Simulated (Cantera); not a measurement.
Standard-state values (1 bar) from the NASA 1993 polynomials, evaluated with Cantera. Values are per mole of reaction as written; species without (g) are pure solids or liquids, kept so even where they would boil at 1 bar. NbO: taken at fixed stoichiometry.

2 NbO2 + H2O(g) → 2 H(g) + Nb2O5

```json
[
 {"T (K)": "300", "ΔH° (kJ)": "368.2", "ΔS° (J/K)": "69.1", "ΔG° (kJ)": "347.5", "log10 K": "-60.50", "condensed phases": "NbO2(s), Nb2O5(s)"},
 {"T (K)": "2175", "ΔH° (kJ)": "508.5", "ΔS° (J/K)": "161.2", "ΔG° (kJ)": "157.9", "log10 K": "-3.79", "condensed phases": "NbO2(s), Nb2O5(l)"},
 {"T (K)": "2250", "ΔH° (kJ)": "(withheld)", "ΔS° (J/K)": "(withheld)", "ΔG° (kJ)": "(withheld)", "log10 K": "(withheld)", "condensed phases": "NbO2(l), Nb2O5(l)"},
 {"T (K)": "2325", "ΔH° (kJ)": "330.7", "ΔS° (J/K)": "79.4", "ΔG° (kJ)": "146.2", "log10 K": "-3.28", "condensed phases": "NbO2(l), Nb2O5(l)"},
 {"T (K)": "2400", "ΔH° (kJ)": "333.8", "ΔS° (J/K)": "80.7", "ΔG° (kJ)": "140.2", "log10 K": "-3.05", "condensed phases": "NbO2(l), Nb2O5(l)"},
 {"T (K)": "2475", "ΔH° (kJ)": "336.9", "ΔS° (J/K)": "82.0", "ΔG° (kJ)": "134.1", "log10 K": "-2.83", "condensed phases": "NbO2(l), Nb2O5(l)"},
 {"T (K)": "2550", "ΔH° (kJ)": "340.0", "ΔS° (J/K)": "83.2", "ΔG° (kJ)": "127.9", "log10 K": "-2.62", "condensed phases": "NbO2(l), Nb2O5(l)"},
 {"T (K)": "2625", "ΔH° (kJ)": "(withheld)", "ΔS° (J/K)": "(withheld)", "ΔG° (kJ)": "(withheld)", "log10 K": "(withheld)", "condensed phases": "NbO2(l), Nb2O5(l)"},
 {"T (K)": "2700", "ΔH° (kJ)": "346.0", "ΔS° (J/K)": "85.5", "ΔG° (kJ)": "115.2", "log10 K": "-2.23", "condensed phases": "NbO2(l), Nb2O5(l)"},
 {"T (K)": "2775", "ΔH° (kJ)": "349.0", "ΔS° (J/K)": "86.6", "ΔG° (kJ)": "108.8", "log10 K": "-2.05", "condensed phases": "NbO2(l), Nb2O5(l)"},
 {"T (K)": "2850", "ΔH° (kJ)": "(withheld)", "ΔS° (J/K)": "(withheld)", "ΔG° (kJ)": "(withheld)", "log10 K": "(withheld)", "condensed phases": "NbO2(l), Nb2O5(l)"}
]
```

### Question
What belongs in the gaps?

### Answer

- 2250, ΔH° (kJ): 327.6
- 2250, ΔS° (J/K): 78.0
- 2250, ΔG° (kJ): 152.1
- 2250, log10 K: -3.53
- 2625, ΔH° (kJ): 343.0
- 2625, ΔS° (J/K): 84.3
- 2625, ΔG° (kJ): 121.6
- 2625, log10 K: -2.42
- 2850, ΔH° (kJ): 351.9
- 2850, ΔS° (J/K): 87.6
- 2850, ΔG° (kJ): 102.2
- 2850, log10 K: -1.87
